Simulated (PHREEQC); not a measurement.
PHREEQC input (ion-association model, wateq4f.dat):

```
SOLUTION 1
  temp 20
  units mol/kgw
  pH 7 charge
  S(6) 0.008
  Zn 0.008
  Cl 0.010446
  Ni 9.8e-05
  Na 5e-05
END
```

Output:

```
Initial solution 1.

-----------------------------Solution composition------------------------------

	Elements           Molality       Moles

	Cl                1.045e-02   1.045e-02
	Na                5.000e-05   5.000e-05
	Ni                9.800e-05   9.800e-05
	S(6)              8.000e-03   8.000e-03
	Zn                8.000e-03   8.000e-03

----------------------------Description of solution----------------------------

                                       pH  =   2.132      Charge balance
                                       pe  =   4.000
                        Activity of water  =   0.999
                 Ionic strength (mol/kgw)  =   3.171e-02
                       Mass of water (kg)  =   1.000e+00
                 Total alkalinity (eq/kg)  =  -1.020e-02
                       Temperature (°C)  =  20.00
                  Electrical balance (eq)  =   2.271e-16
 Percent error, 100*(Cat-|An|)/(Cat+|An|)  =   0.00
                               Iterations  =  10
                                  Total H  = 1.110226e+02
                                  Total O  = 5.553822e+01

----------------------------Distribution of species----------------------------

                                               Log       Log       Log    mole V
   Species          Molality    Activity  Molality  Activity     Gamma  cm³/mol

   H+              8.451e-03   7.377e-03    -2.073    -2.132    -0.059      0.00
   OH-             1.093e-12   9.199e-13   -11.961   -12.036    -0.075     (0)
   H2O             5.551e+01   9.994e-01     1.744    -0.000     0.000     18.05
Cl            1.045e-02
   Cl-             1.037e-02   8.739e-03    -1.984    -2.059    -0.074     (0)
   ZnCl+           7.395e-05   6.250e-05    -4.131    -4.204    -0.073     (0)
   NiCl+           1.063e-06   9.010e-07    -5.974    -6.045    -0.072     (0)
   ZnCl2           5.563e-07   5.604e-07    -6.255    -6.252     0.003     (0)
   NiCl2           2.838e-08   2.859e-08    -7.547    -7.544     0.003     (0)
   ZnCl3-          6.305e-09   5.330e-09    -8.200    -8.273    -0.073     (0)
   ZnOHCl          1.294e-10   1.304e-10    -9.888    -9.885     0.003     (0)
   ZnCl4-2         4.261e-11   2.242e-11   -10.370   -10.649    -0.279     (0)
H(0)          8.046e-16
   H2              4.023e-16   4.052e-16   -15.395   -15.392     0.003     (0)
Na            5.000e-05
   Na+             4.945e-05   4.203e-05    -4.306    -4.376    -0.071     (0)
   NaSO4-          5.499e-07   4.697e-07    -6.260    -6.328    -0.068     (0)
Ni            9.800e-05
   Ni+2            7.939e-05   4.104e-05    -4.100    -4.387    -0.287     (0)
   NiSO4           1.751e-05   1.764e-05    -4.757    -4.754     0.003     (0)
   NiCl+           1.063e-06   9.010e-07    -5.974    -6.045    -0.072     (0)
   NiCl2           2.838e-08   2.859e-08    -7.547    -7.544     0.003     (0)
   Ni(SO4)2-2      4.408e-09   2.279e-09    -8.356    -8.642    -0.287     (0)
   NiOH+           6.331e-13   5.369e-13   -12.198   -12.270    -0.072     (0)
   Ni(OH)2         7.479e-20   7.534e-20   -19.126   -19.123     0.003     (0)
   Ni(OH)3-        1.204e-28   1.021e-28   -27.919   -27.991    -0.072     (0)
O(0)          0.000e+00
   O2              0.000e+00   0.000e+00   -63.240   -63.237     0.003     (0)
S(6)          8.000e-03
   SO4-2           4.389e-03   2.303e-03    -2.358    -2.638    -0.280     (0)
   HSO4-           1.749e-03   1.484e-03    -2.757    -2.829    -0.071     (0)
   ZnSO4           1.714e-03   1.726e-03    -2.766    -2.763     0.003     (0)
   Zn(SO4)2-2      6.499e-05   3.360e-05    -4.187    -4.474    -0.287     (0)
   NiSO4           1.751e-05   1.764e-05    -4.757    -4.754     0.003     (0)
   NaSO4-          5.499e-07   4.697e-07    -6.260    -6.328    -0.068     (0)
   Ni(SO4)2-2      4.408e-09   2.279e-09    -8.356    -8.642    -0.287     (0)
Zn            8.000e-03
   Zn+2            6.147e-03   3.325e-03    -2.211    -2.478    -0.267     (0)
   ZnSO4           1.714e-03   1.726e-03    -2.766    -2.763     0.003     (0)
   ZnCl+           7.395e-05   6.250e-05    -4.131    -4.204    -0.073     (0)
   Zn(SO4)2-2      6.499e-05   3.360e-05    -4.187    -4.474    -0.287     (0)
   ZnCl2           5.563e-07   5.604e-07    -6.255    -6.252     0.003     (0)
   ZnCl3-          6.305e-09   5.330e-09    -8.200    -8.273    -0.073     (0)
   ZnOH+           3.961e-10   3.359e-10    -9.402    -9.474    -0.072     (0)
   ZnOHCl          1.294e-10   1.304e-10    -9.888    -9.885     0.003     (0)
   ZnCl4-2         4.261e-11   2.242e-11   -10.370   -10.649    -0.279     (0)
   Zn(OH)2         7.629e-16   7.685e-16   -15.118   -15.114     0.003     (0)
   Zn(OH)3-        3.883e-25   3.293e-25   -24.411   -24.482    -0.072     (0)
   Zn(OH)4-2       1.368e-35   7.070e-36   -34.864   -35.151    -0.287     (0)

------------------------------Saturation indices-------------------------------

  Phase               SI** log IAP   log K(293 K,   1 atm)

  Bianchite        -3.35     -5.12   -1.76  ZnSO4:6H2O
  Bunsenite       -12.87     -0.12   12.75  NiO
  Goslarite        -3.12     -5.12   -2.00  ZnSO4:7H2O
  H2(g)           -12.26    -15.39   -3.13  H2
  H2O(g)           -1.64     -0.00    1.64  H2O
  Halite           -8.01     -6.44    1.57  NaCl
  Mirabilite      -10.04    -11.39   -1.35  Na2SO4:10H2O
  Morenosite       -4.63     -7.03   -2.40  NiSO4:7H2O
  Ni(OH)2         -10.54     -0.12   10.42  Ni(OH)2
  Ni4(OH)6SO4     -39.39     -7.39   32.00  Ni4(OH)6SO4
  O2(g)           -60.38    -63.24   -2.85  O2
  Retgersite       -4.97     -7.03   -2.05  NiSO4:6H2O
  Thenardite      -11.22    -11.39   -0.17  Na2SO4
  Zincite(c)       -9.63      1.79   11.41  ZnO
  Zincosite        -8.37     -5.12    3.25  ZnSO4
  Zn(OH)2-a       -10.66      1.79   12.45  Zn(OH)2
  Zn(OH)2-b        -9.96      1.79   11.75  Zn(OH)2
  Zn(OH)2-c       -10.41      1.79   12.20  Zn(OH)2
  Zn(OH)2-e        -9.71      1.79   11.50  Zn(OH)2
  Zn(OH)2-g        -9.92      1.79   11.71  Zn(OH)2
  Zn2(OH)2SO4     -10.83     -3.33    7.50  Zn2(OH)2SO4
  Zn2(OH)3Cl      -15.82     -0.62   15.20  Zn2(OH)3Cl
  Zn3O(SO4)2      -28.24     -8.45   19.80  ZnO:2ZnSO4
  Zn4(OH)6SO4     -28.16      0.24   28.40  Zn4(OH)6SO4
  Zn5(OH)8Cl2     -37.95      0.55   38.50  Zn5(OH)8Cl2
  ZnCl2           -13.84     -6.60    7.25  ZnCl2
  ZnMetal         -36.69    -10.48   26.22  Zn
  ZnO(a)           -9.52      1.79   11.31  ZnO
  ZnSO4:H2O        -4.68     -5.12   -0.44  ZnSO4:H2O

**For a gas, SI = log10(fugacity). Fugacity = pressure * phi / 1 atm.
  For ideal gases, phi = 1.
```

No solid was allowed to form. Rows of some solids may be left out of the saturation table. The pe isn't typed and stays at its default of 4, so the indices of metals, sulfur and redox gases mean little.
